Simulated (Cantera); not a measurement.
A perfectly stirred reactor is fed with C2H6 : O2 : N2 = 1 : 8.33 : 31.3 (molar parts), equivalence ratio 0.42, at 690000 Pa; it is adiabatic with a 475 K inlet, and is followed from long to short residence time, starting on the burning branch (τ in s: 0.066, 0.027, 0.011, 0.0044, 0.0018, 0.00072, 0.00029, 0.00012, 4.7e-05, 1.9e-05).

Cantera simulation using GRI-Mech 3.0 (53 species, 325 reactions); the numbers are that mechanism's predictions, not measurements.

Task: Predict: blow-out, bracketed by the residence times tried; x(C2H6) at τ = 66.0 ms; x(O2) at τ = 66.0 ms; x(H) at τ = 66.0 ms; x(C2H6) at τ = 0.720 ms; x(O2) at τ = 0.720 ms.

Result: 
```
Property                                                                       Value
------------------------------------------------  ----------------------------------
blow-out, bracketed by the residence times tried  burning at 4.40 ms, out at 1.80 ms
x(C2H6) at τ = 66.0 ms                                                       4.02e-6
x(O2) at τ = 66.0 ms                                                           0.118
x(H) at τ = 66.0 ms                                                          3.06e-7
x(C2H6) at τ = 0.720 ms                                                       0.0246
x(O2) at τ = 0.720 ms                                                          0.205
```
